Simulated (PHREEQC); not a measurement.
Synthetic water in mg/kgw, 25 °C, pH 6.85, pe 9.4:

```tsv
constituent	mg/kgw
Na	5.13
K	4.81
Ca	10.7
Mg	1.29
Cl	0.632
S(6) as SO4	8.87
Alkalinity as HCO3	47.4
Ba	2.75
Ni	0.249
```

Valence states are taken as typed.

Equilibrium calculation in PHREEQC: ion-association model, wateq4f.dat.

Precipitation was switched off in this run.

Order these C species by the share of C that they hold, largest first: NiCO3, CaHCO3+, CO2, HCO3-.

HCO3- (76 %), CO2 (23 %), NiCO3 (0.24 %), CaHCO3+ (0.22 %)

The pH is 6.85 and the ionic strength 0.00141 mol/kgw. Examples of supersaturated solids here: Barite. Others may be too. Complexes and solids missing from the database can't appear. The database's nickel carbonate constants are estimates that later reviews lower a good deal.
